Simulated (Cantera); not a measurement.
Source: NASA polynomial tables (part measured, part estimated), evaluated in Cantera. Values are per mole of reaction as written; species without (g) are pure solids or liquids, kept so even where they would boil at 1 bar. The tables hold silica as quartz up to 1696 K and as liquid above; real silica melts near 1996 K as cristobalite.

### Question
Between 300 and 2373 K, where is each reaction favourable under standard conditions?
- CS2(g) + 3 SiO2 → SiC + 2 Si(g) + 2 SO3(g)
- 4 SiC + 2 SO3(g) → 3 CO2(g) + CS2(g) + 4 Si(g)

### Answer
- CS2(g) + 3 SiO2 → SiC + 2 Si(g) + 2 SO3(g): ΔG° is 2500 kJ at 300 K and 1543 kJ at 2373 K; it stays positive (K < 1). ΔH° is 2547 kJ and ΔS° 423 J/K at 2373 K.
- 4 SiC + 2 SO3(g) → 3 CO2(g) + CS2(g) + 4 Si(g): ΔG° is 1529 kJ at 300 K and -437 kJ at 2373 K; it changes sign between 1873 and 1973 K. ΔH° is 1747 kJ and ΔS° 920 J/K at 2373 K.
